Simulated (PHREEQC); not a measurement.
Part of a PHREEQC output (ion-association model, wateq4f.dat) (species under 1e-09 mol/kgw left out):

```
Initial solution 1.

-----------------------------Solution composition------------------------------

	Elements           Molality       Moles

	F                 3.153e-02   3.153e-02
	N(-3)             3.500e-05   3.500e-05
	Si                4.600e-03   4.600e-03

----------------------------Description of solution----------------------------

                                       pH  =   2.079      Charge balance
                                       pe  =   4.000
                        Activity of water  =   1.000
                 Ionic strength (mol/kgw)  =   1.368e-02
                       Mass of water (kg)  =   1.000e+00
                 Total alkalinity (eq/kg)  =  -3.150e-02
                       Temperature (°C)  =  25.00
                  Electrical balance (eq)  =   8.444e-13
 Percent error, 100*(Cat-|An|)/(Cat+|An|)  =   0.00
                               Iterations  =   8
                                  Total H  = 1.110271e+02
                                  Total O  = 5.550693e+01

----------------------------Distribution of species----------------------------

                                               Log       Log       Log    mole V
   Species          Molality    Activity  Molality  Activity     Gamma  cm³/mol

   H+              9.223e-03   8.328e-03    -2.035    -2.079    -0.044      0.00
   H2O             5.551e+01   9.997e-01     1.744    -0.000     0.000     18.07
F             3.153e-02
   HF              4.474e-03   4.488e-03    -2.349    -2.348     0.001     (0)
   SiF6-2          4.423e-03   2.790e-03    -2.354    -2.554    -0.200     (0)
   F-              4.056e-04   3.593e-04    -3.392    -3.445    -0.053     (0)
   H2F2            5.233e-05   5.249e-05    -4.281    -4.280     0.001     (0)
   HF2-            6.984e-06   6.188e-06    -5.156    -5.208    -0.053     (0)
N(-3)         3.500e-05
   NH4+            3.500e-05   3.110e-05    -4.456    -4.507    -0.051     (0)
Si            4.600e-03
   SiF6-2          4.423e-03   2.790e-03    -2.354    -2.554    -0.200     (0)
   H4SiO4          1.772e-04   1.778e-04    -3.752    -3.750     0.001     (0)

------------------------------Saturation indices-------------------------------

  Phase               SI** log IAP   log K(298 K,   1 atm)

  Chalcedony       -0.20     -3.75   -3.55  SiO2
  Cristobalite     -0.16     -3.75   -3.59  SiO2
  H2(g)           -12.16    -15.31   -3.15  H2
  H2O(g)           -1.51     -0.00    1.51  H2O
  NH3(g)          -13.44    -11.67    1.77  NH3
  O2(g)           -58.87    -61.76   -2.89  O2
  Quartz            0.23     -3.75   -3.98  SiO2
  Silicagel        -0.73     -3.75   -3.02  SiO2
  SiO2(a)          -1.04     -3.75   -2.71  SiO2

**For a gas, SI = log10(fugacity). Fugacity = pressure * phi / 1 atm.
  For ideal gases, phi = 1.
```

### Question
What share of the F does its main species hold, and what mean charge does dissolved F carry?

### Answer
SiF6-2 holds 84 % of the F; over all its species the charge per F is -0.29.

Precipitation was switched off in this run. Saturation is exceeded, for instance for Quartz (slow to form); the values hold only as long as no solid forms. Species that the database lacks are ignored. SiF6-2 is the database's only silicon fluoride. Rows of some solids may be left out of the saturation table. The pe isn't typed and stays at its default of 4, so the indices of metals, sulfur and redox gases mean little.
